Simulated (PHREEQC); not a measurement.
A solution holds 12 mmol/kgw AlCl3, 14 mmol/kgw NiSO4 and 0.21 mmol/kgw LiI, at 25 °C. Closed to the air; pH follows from the charge balance.

The numbers come from PHREEQC with the ion-association model, wateq4f.dat.

Precipitation was switched off in this run.

### Question
Order these Al species by the share of Al that they hold, largest first: Al(SO4)2-, AlSO4+, AlOH+2, Al+3.

### Answer
AlSO4+ (57 %), Al+3 (38 %), Al(SO4)2- (3.4 %), AlOH+2 (1.4 %)

### Question
Order these Ni species by the share of Ni that they hold, largest first: Ni+2, NiCl+, NiCl2, NiSO4.

### Answer
Ni+2 (85 %), NiSO4 (12 %), NiCl+ (3.0 %), NiCl2 (0.24 %)

The pH is 3.90 and the ionic strength 0.0756 mol/kgw. Saturation is exceeded, for instance for Basaluminite, Gibbsite (slow to form); the values hold only as long as no solid forms.
